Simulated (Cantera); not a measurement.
Input: 1 mol TiO₂, 1.3 mol CH₄, 4.6 mol N₂, held at 0.00300 bar.

Method: chemical equilibrium by Gibbs-energy minimisation in Cantera with the NASA 1993 tables (ideal gas, pure condensed phases). Candidate condensed phases: C, C₆H₆, C₇H₈, C₈H₁₈, H₂O, Ti, TiC, TiN, TiO, TiO₂, Ti₂O₃, Ti₃O₅, Ti₄O₇; 139 gas species. Mutual solubility and eutectic melting of coexisting phases are not modelled. TiN: taken at fixed stoichiometry. The numbers say what is thermodynamically allowed, not how fast it happens. All values below are at 1998 K.

Base state: N₂ 0.522, H₂ 0.305, CO 0.157, H 0.0162, TiO 0.000197, H₂O 0.000122, CO₂ 1.37e-5, Ti 1.02e-5 (mole fractions); condensed: TiN(s) + Ti₂O₃(s).

What changes in the equilibrium state with this change: CH₄ from 1.3 to 3.6 mol?


| species | before | after |
|---|---|---|
| H₂ | 0.305 | 0.502 |
| N₂ | 0.522 | 0.327 |
| CO | 0.157 | 0.143 |
| H | 0.0162 | 0.0208 |
| Ti | 1.02e-5 | 2.45e-7 |
| C₂H₂ (acetylene) | <1e-9 | 0.000381 |
| TiO | 0.000197 | <1e-9 |
| TiN(s), mol | 0.533 | 0 |
| Ti₂O₃(s), mol | 0.232 | 0 |
| C(graphite), mol | 0 | 0.502 |
| TiC(s), mol | 0 | 1.000 |
TiC: taken at fixed stoichiometry.
